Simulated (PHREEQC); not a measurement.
Solution (25 °C): 0.073 mol/kgw H2SiF6. Closed to the air; pH follows from the charge balance.

Equilibrium calculation in PHREEQC: ion-association model, phreeqc.dat.

### Question
Give the saturation index SI = log(IAP/K) of SiO2(a) (SiO2), Quartz (SiO2), Chalcedony (SiO2), before anything precipitates. Which could form?

### Answer
SiO2(a) -0.05; Quartz +1.22; Chalcedony +0.79. Supersaturated: Quartz, Chalcedony. (pH 0.94.)

SiF6-2 is the database's only silicon fluoride.

A positive SI says that a solid can form, not how fast.
